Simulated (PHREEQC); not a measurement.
0.43 g of hydrous ferric oxide (600 m²/g; 0.2 weak and 0.005 strong sites per Fe, Dzombak-Morel constants, diffuse double layer) in 1 kg of water with 0.01 mol/kgw of an inert sodium salt and 0.00064 mol CaCl2, 0.00061 mol MnCl2 and 1.5e-06 mol MgCl2, at 25 °C; the pH is set by adding NaOH or the inert anion's acid. No oxygen is let in. No CO2 enters from the air. No solid was allowed to form.

Base run: PHREEQC, ion-association model, wateq4f.dat. Each further column changes one thing. The table gives Mn sorbed (%).

```json
[
 {"pH": "4", "base": "0.0", "no electrostatic term (-no_edl)": "0.0", "background salt from 0.01 to 0.001 mol/kgw": "0.0", "oxide from 0.43 to 2.1 g/kgw": "0.0", "0.00029 mol/kgw CdCl2 added": "0.0"},
 {"pH": "5.33", "base": "0.4", "no electrostatic term (-no_edl)": "0.8", "background salt from 0.01 to 0.001 mol/kgw": "0.4", "oxide from 0.43 to 2.1 g/kgw": "1.9", "0.00029 mol/kgw CdCl2 added": "0.3"},
 {"pH": "6", "base": "2.6", "no electrostatic term (-no_edl)": "3.7", "background salt from 0.01 to 0.001 mol/kgw": "2.6", "oxide from 0.43 to 2.1 g/kgw": "12.1", "0.00029 mol/kgw CdCl2 added": "1.1"},
 {"pH": "6.67", "base": "6.6", "no electrostatic term (-no_edl)": "17.0", "background salt from 0.01 to 0.001 mol/kgw": "6.7", "oxide from 0.43 to 2.1 g/kgw": "28.9", "0.00029 mol/kgw CdCl2 added": "3.7"},
 {"pH": "8", "base": "52.9", "no electrostatic term (-no_edl)": "87.6", "background salt from 0.01 to 0.001 mol/kgw": "53.2", "oxide from 0.43 to 2.1 g/kgw": "97.0", "0.00029 mol/kgw CdCl2 added": "33.5"},
 {"pH": "9.33", "base": "78.7", "no electrostatic term (-no_edl)": "97.4", "background salt from 0.01 to 0.001 mol/kgw": "78.1", "oxide from 0.43 to 2.1 g/kgw": "100.0", "0.00029 mol/kgw CdCl2 added": "48.6"},
 {"pH": "10", "base": "80.5", "no electrostatic term (-no_edl)": "97.6", "background salt from 0.01 to 0.001 mol/kgw": "79.7", "oxide from 0.43 to 2.1 g/kgw": "100.0", "0.00029 mol/kgw CdCl2 added": "52.6"},
 {"pH": "10.67", "base": "79.7", "no electrostatic term (-no_edl)": "96.5", "background salt from 0.01 to 0.001 mol/kgw": "79.0", "oxide from 0.43 to 2.1 g/kgw": "100.0", "0.00029 mol/kgw CdCl2 added": "60.6"},
 {"pH": "12", "base": "64.5", "no electrostatic term (-no_edl)": "70.9", "background salt from 0.01 to 0.001 mol/kgw": "63.9", "oxide from 0.43 to 2.1 g/kgw": "100.0", "0.00029 mol/kgw CdCl2 added": "62.7"}
]
```

In at least one series the solution becomes supersaturated in solids that the run did not let form, among them Brucite, Pyrochroite.
